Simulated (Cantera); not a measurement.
Predominance diagram of Fe at 1425 K against the partial pressures of O2 and H2O (log10, bar). Source: NASA polynomial tables (part measured, part estimated), evaluated in Cantera. Candidates: Fe(γ), FeO(s), Fe(OH)2(s), Fe(OH)3(s), Fe2O3(s), Fe3O4(s). Only these pure phases compete in this equilibrium. FeO: taken at fixed stoichiometry.

Question: Which phase is stable at these pairs, and which metal-bearing vapour leads over it? (-14.8, -6); (-13.8, -1); (-3.2, -3); (-12.7, 0); (-15.9, -8); (-13.8, -2); (-9.6, -2)

Answer: 
```json
[
 {"log p(O2)": "-14.8", "log p(H2O)": "-6", "phase": "Fe(γ)", "chief vapour": "Fe", "log p (bar)": "-7.6"},
 {"log p(O2)": "-13.8", "log p(H2O)": "-1", "phase": "Fe(γ)", "chief vapour": "Fe(OH)2", "log p (bar)": "-6.4"},
 {"log p(O2)": "-3.2", "log p(H2O)": "-3", "phase": "Fe3O4(s)", "chief vapour": "Fe(OH)2", "log p (bar)": "-9.1"},
 {"log p(O2)": "-12.7", "log p(H2O)": "0", "phase": "FeO(s)", "chief vapour": "Fe(OH)2", "log p (bar)": "-5.1"},
 {"log p(O2)": "-15.9", "log p(H2O)": "-8", "phase": "Fe(γ)", "chief vapour": "Fe", "log p (bar)": "-7.6"},
 {"log p(O2)": "-13.8", "log p(H2O)": "-2", "phase": "Fe(γ)", "chief vapour": "Fe(OH)2", "log p (bar)": "-7.4"},
 {"log p(O2)": "-9.6", "log p(H2O)": "-2", "phase": "FeO(s)", "chief vapour": "Fe(OH)2", "log p (bar)": "-7.1"}
]
```
